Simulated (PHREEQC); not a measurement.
Part of a PHREEQC output (ion-association model, wateq4f.dat) (species under 1e-09 mol/kgw left out):

```
Initial solution 1.

-----------------------------Solution composition------------------------------

	Elements           Molality       Moles

	As(5)             3.200e-04   3.200e-04
	F                 3.400e-02   3.400e-02
	K                 1.700e-02   1.700e-02
	Na                6.400e-04   6.400e-04

----------------------------Description of solution----------------------------

                                       pH  =   3.492      Charge balance
                                       pe  =   4.000
                        Activity of water  =   0.999
                 Ionic strength (mol/kgw)  =   1.800e-02
                       Mass of water (kg)  =   1.000e+00
                 Total alkalinity (eq/kg)  =  -1.668e-02
                       Temperature (°C)  =  65.00
                  Electrical balance (eq)  =  -5.250e-15
 Percent error, 100*(Cat-|An|)/(Cat+|An|)  =  -0.00
                               Iterations  =   7
                                  Total H  = 1.110298e+02
                                  Total O  = 5.550750e+01

----------------------------Distribution of species----------------------------

                                               Log       Log       Log    mole V
   Species          Molality    Activity  Molality  Activity     Gamma  cm³/mol

   H+              3.641e-04   3.224e-04    -3.439    -3.492    -0.053      0.00
   H2O             5.551e+01   9.991e-01     1.744    -0.000     0.000     18.37
As(5)         3.200e-04
   H2AsO4-         2.968e-04   2.571e-04    -3.528    -3.590    -0.062     (0)
   H3AsO4          2.308e-05   2.318e-05    -4.637    -4.635     0.002     (0)
   HAsO4-2         1.142e-07   6.433e-08    -6.942    -7.192    -0.249     (0)
F             3.400e-02
   F-              1.661e-02   1.433e-02    -1.780    -1.844    -0.064     (0)
   HF              1.495e-02   1.501e-02    -1.825    -1.824     0.002     (0)
   HF2-            1.095e-03   9.454e-04    -2.960    -3.024    -0.064     (0)
   H2F2            1.247e-04   1.252e-04    -3.904    -3.902     0.002     (0)
   NaF             4.531e-06   4.550e-06    -5.344    -5.342     0.002     (0)
K             1.700e-02
   K+              1.700e-02   1.468e-02    -1.770    -1.833    -0.064     (0)
Na            6.400e-04
   Na+             6.355e-04   5.517e-04    -3.197    -3.258    -0.061     (0)
   NaF             4.531e-06   4.550e-06    -5.344    -5.342     0.002     (0)

------------------------------Saturation indices-------------------------------

  Phase               SI** log IAP   log K(338 K,   1 atm)

  As2O5(cr)       -16.84     -9.27    7.57  As2O5
  H2(g)           -14.98    -18.29   -3.30  H2
  H2O(g)           -0.60     -0.00    0.60  H2O
  O2(g)           -41.35    -44.43   -3.08  O2

**For a gas, SI = log10(fugacity). Fugacity = pressure * phi / 1 atm.
  For ideal gases, phi = 1.
```

Task: What share of the As does its main species hold, and what mean charge does dissolved As carry?

Result: H2AsO4- holds 93 % of the As; over all its species the charge per As is -0.93.

No solid was allowed to form. At this temperature some constants are extrapolated from 25 °C, and those without enthalpy data are left unchanged. Rows of some solids may be left out of the saturation table. The pe isn't typed and stays at its default of 4, so the indices of metals, sulfur and redox gases mean little. Solids whose constants lack an enthalpy keep their 25 °C log K in the table.
